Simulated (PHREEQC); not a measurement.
Consider water at 25 °C with 0.02 mol/kgw Na2S, 7.8e-05 mol/kgw NaHCO3, 0.00018 mol/kgw FeCl2 and 0.022 mol/kgw NaH2PO4. Closed to the air; pH follows from the charge balance.

Computed with PHREEQC (ion-association model, phreeqc.dat).

Give the saturation index SI = log(IAP/K) of Siderite (FeCO3), FeS(ppt) (FeS), Vivianite (Fe3(PO4)2:8H2O), before anything precipitates. Which could form?

Siderite -5.00; FeS(ppt) +0.74; Vivianite -5.06. Supersaturated: FeS(ppt). (pH 8.15.)

A positive SI says that a solid can form, not how fast.
